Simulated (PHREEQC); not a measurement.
Model water analysis in mg/kgw, 25 °C, pH 6.41: Na 2670; K 764; Ca 439; Mg 451; Cl 12500; S(6) as SO4 883; Alkalinity as HCO3 0.922; Si as SiO2 3.54.

Valence states are taken as typed.

All values are PHREEQC results (Pitzer model, pitzer.dat), not measurements.

Task: Give the saturation index SI = log(IAP/K) of Magnesite (MgCO3), Arcanite (K2SO4), Gypsum (CaSO4:2H2O), Nahcolite (NaHCO3), Halite (NaCl), Mirabilite (Na2SO4:10H2O), before anything precipitates. Which could form?

Result: Magnesite -3.27; Arcanite -4.75; Gypsum -0.78; Nahcolite -5.63; Halite -3.27; Mirabilite -3.83. All of them are undersaturated. (pH 6.41.)

A positive SI says that a solid can form, not how fast.
